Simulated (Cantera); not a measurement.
Cantera run, input and output.

```python
import numpy as np
import cantera as ct

gas = ct.Solution("gri30.yaml")
gas.TPX = 723, 22000, {'C2H4': 1, 'O2': 4.05, 'N2': 15.2}
inlet = ct.Reservoir(gas, clone=True)
gas.equilibrate("HP")  # start burning
reactor = ct.IdealGasConstPressureReactor(gas, energy="on", clone=False)
exhaust = ct.Reservoir(gas, clone=True)
tau = [0.039, 0.018, 0.0083, 0.0038, 0.0017, 0.0008, 0.00037, 0.00017, 7.8e-05, 3.6e-05, 1.6e-05, 7.5e-06, 3.5e-06][0]
for a, b in ((inlet, reactor), (reactor, exhaust)):
    ct.MassFlowController(a, b, mdot=lambda t: reactor.mass / tau)
net = ct.ReactorNet([reactor])
show = ['C2H4', 'O2', 'N2O', 'H', 'CH2O', 'CO2']

rows = []
print(f"{'tau/s':>10s}{'T/K':>9s}" + "".join(f"{s:>11s}" for s in show))
for tau in [0.039, 0.018, 0.0083, 0.0038, 0.0017, 0.0008, 0.00037, 0.00017, 7.8e-05, 3.6e-05, 1.6e-05, 7.5e-06, 3.5e-06]:
    net.initial_time = 0.0
    net.advance(30 * tau)
    before = gas.X
    net.advance(40 * tau)
    drift = np.max(np.abs(gas.X - before) / (gas.X + 1e-9))
    rows.append([gas.T, *gas[show].X, drift])
    print(f"{tau:10.3e}{gas.T:9.1f}" + "".join(f"{x:11.3e}" for x in gas[show].X))
```

It prints:

```
     tau/s      T/K       C2H4         O2        N2O          H       CH2O        CO2
 3.900e-02   2192.6  3.656e-06  5.621e-02  1.005e-07  2.685e-03  4.860e-07  8.029e-02
 1.800e-02   2131.3  6.427e-06  5.792e-02  7.607e-08  4.254e-03  8.667e-07  7.614e-02
 8.300e-03   2062.3  1.164e-05  5.951e-02  6.161e-08  6.427e-03  1.569e-06  7.203e-02
 3.800e-03   1992.2  2.224e-05  6.103e-02  5.292e-08  9.016e-03  2.953e-06  6.826e-02
 1.700e-03   1926.1  4.592e-05  6.271e-02  4.736e-08  1.161e-02  5.954e-06  6.460e-02
 8.000e-04   1872.5  9.641e-05  6.491e-02  4.386e-08  1.333e-02  1.218e-05  6.061e-02
 3.700e-04   1822.4  2.248e-04  6.888e-02  4.073e-08  1.369e-02  2.752e-05  5.434e-02
 1.700e-04   1760.7  6.329e-04  7.720e-02  3.492e-08  1.190e-02  7.249e-05  4.297e-02
 7.800e-05    723.0  4.938e-02  2.000e-01  5.130e-22  1.853e-21  6.906e-16  1.482e-15
 3.600e-05    723.0  4.938e-02  2.000e-01 -2.030e-25 -6.989e-25 -2.780e-19 -5.965e-19
 1.600e-05    723.0  4.938e-02  2.000e-01 -1.048e-26 -6.652e-27 -1.632e-20 -3.503e-20
 7.500e-06    723.0  4.938e-02  2.000e-01  1.073e-29  2.443e-26 -1.031e-21 -2.212e-21
 3.500e-06    723.0  4.938e-02  2.000e-01  3.146e-28  1.720e-26 -6.512e-23 -1.398e-22
```

Model: GRI-Mech 3.0 (53 species, 325 reactions), integrated in Cantera. GRI-Mech 3.0 was tuned for natural gas; its chemistry of ethylene as a main component is partial and can be far from experiment.
